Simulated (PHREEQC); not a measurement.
PHREEQC input (ion-association model, wateq4f.dat):

```
SOLUTION 1
  temp 10
  units mol/kgw
  pH 7 charge
  F 0.412
  N(-3) 0.012
  S(6) 0.097
END
```

Output (species under 1e-08 mol/kgw left out):

```
Initial solution 1.

-----------------------------Solution composition------------------------------

	Elements           Molality       Moles

	F                 4.120e-01   4.120e-01
	N(-3)             1.200e-02   1.200e-02
	S(6)              9.700e-02   9.700e-02

----------------------------Description of solution----------------------------

                                       pH  =   1.034      Charge balance
                                       pe  =   4.000
                        Activity of water  =   0.991
                 Ionic strength (mol/kgw)  =   1.492e-01
                       Mass of water (kg)  =   1.000e+00
                 Total alkalinity (eq/kg)  =  -5.940e-01
                       Temperature (°C)  =  10.00
                  Electrical balance (eq)  =   8.472e-15
 Percent error, 100*(Cat-|An|)/(Cat+|An|)  =   0.00
                               Iterations  =  10
                                  Total H  = 1.116544e+02
                                  Total O  = 5.589422e+01

----------------------------Distribution of species----------------------------

                                               Log       Log       Log    mole V
   Species          Molality    Activity  Molality  Activity     Gamma  cm³/mol

   H+              1.139e-01   9.257e-02    -0.943    -1.034    -0.090      0.00
   H2O             5.551e+01   9.913e-01     1.744    -0.004     0.000     18.02
F             4.120e-01
   HF              1.637e-01   1.694e-01    -0.786    -0.771     0.015     (0)
   H2F2            1.219e-01   1.261e-01    -0.914    -0.899     0.015     (0)
   F-              2.155e-03   1.585e-03    -2.667    -2.800    -0.133     (0)
   HF2-            1.211e-03   8.905e-04    -2.917    -3.050    -0.133     (0)
N(-3)         1.200e-02
   NH4+            1.086e-02   8.306e-03    -1.964    -2.081    -0.116     (0)
   NH4SO4-         1.141e-03   8.693e-04    -2.943    -3.061    -0.118     (0)
S(6)          9.700e-02
   HSO4-           7.144e-02   5.385e-02    -1.146    -1.269    -0.123     (0)
   SO4-2           2.442e-02   8.124e-03    -1.612    -2.090    -0.478     (0)
   NH4SO4-         1.141e-03   8.693e-04    -2.943    -3.061    -0.118     (0)

------------------------------Saturation indices-------------------------------

  Phase               SI** log IAP   log K(283 K,   1 atm)

  H2(g)           -10.07    -13.15   -3.08  H2
  H2O(g)           -1.92     -0.00    1.92  H2O
  NH3(g)          -12.86    -10.78    2.09  NH3
  O2(g)           -68.42    -71.19   -2.77  O2

**For a gas, SI = log10(fugacity). Fugacity = pressure * phi / 1 atm.
  For ideal gases, phi = 1.
```

Precipitation was switched off in this run. wateq4f.dat counts part of the HF as a dimer, H2F2, which phreeqc.dat doesn't know; its constant is uncertain. Constants without temperature data keep their 25 °C values here. Rows of some solids may be left out of the saturation table. The pe isn't typed and stays at its default of 4, so the indices of metals, sulfur and redox gases mean little. Solids whose constants lack an enthalpy keep their 25 °C log K in the table.
